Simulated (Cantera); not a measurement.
## Counterflow diffusion flame

A counterflow diffusion flame at 760 Torr, nozzles 20 mm apart: fuel side C2H4 : N2 = 1 : 1.5 (molar parts) at 325 K, oxidiser side O2 : N2 = 0.26 : 0.74 (molar parts) at 425 K, fuel mass flux 1.2 times the oxidiser's; mixture-averaged transport, no radiation.

Detailed kinetics in Cantera: GRI-Mech 3.0 (53 species, 325 reactions). GRI-Mech 3.0 was tuned for natural gas; its chemistry of ethylene as a main component is partial and can be far from experiment. GRI-Mech 3.0 has no aromatics or soot, which form on the fuel side of real flames. The maximum strain rate includes the flame's own expansion and is several times the mean.

```tsv
oxidiser flux (kg/m²/s)	max strain (1/s)	mean strain (1/s)	T max (K)	peak x OH	peak x H	peak x NO	peak x CO	peak x C2H2
0.25	171	29.3	2250	0.00964	0.00479	0.000521	0.0994	0.0622
0.39	255	45.7	2228	0.00970	0.00520	0.000485	0.0979	0.0616
0.6	377	70.3	2205	0.00966	0.00560	0.000449	0.0962	0.0608
0.91	554	107	2181	0.00957	0.00599	0.000413	0.0947	0.0597
1.4	826	164	2158	0.00947	0.00640	0.000373	0.0935	0.0587
2.1	1200	246	2131	0.00920	0.00673	0.000326	0.0924	0.0570
3.3	1830	386	2096	0.00880	0.00703	0.000267	0.0918	0.0544
5.1	2740	597	2056	0.00826	0.00720	0.000206	0.0923	0.0510
```
x: mole fraction; the columns are a selection and need not sum to one.
